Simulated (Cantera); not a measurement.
A perfectly stirred reactor is fed with C2H4 : O2 : N2 = 0.0097 : 0.016 : 1 (molar parts), equivalence ratio 1.8, at 4650 Torr; it is held at 1275 K, and followed from long to short residence time.

Detailed kinetics in Cantera: GRI-Mech 3.0 (53 species, 325 reactions). GRI-Mech 3.0 was tuned for natural gas; its chemistry of ethylene as a main component is partial and can be far from experiment.

Q: Predict: x(C2H4) at τ = 17.0 s; x(O2) at τ = 17.0 s; x(C2H2) at τ = 17.0 s; x(CH2O) at τ = 17.0 s; x(C2H4) at τ = 0.100 s; x(O2) at τ = 0.100 s; x(C2H2) at τ = 0.100 s; x(NO) at τ = 0.100 s; x(CH2O) at τ = 0.100 s.

A: 
```
Quantity                  Result
----------------------  --------
x(C2H4) at τ = 17.0 s   0.000210
x(O2) at τ = 17.0 s     0.000102
x(C2H2) at τ = 17.0 s   0.000871
x(CH2O) at τ = 17.0 s    1.10e-6
x(C2H4) at τ = 0.100 s  0.000729
x(O2) at τ = 0.100 s     0.00102
x(C2H2) at τ = 0.100 s  0.000549
x(NO) at τ = 0.100 s     2.97e-9
x(CH2O) at τ = 0.100 s   1.51e-5
```
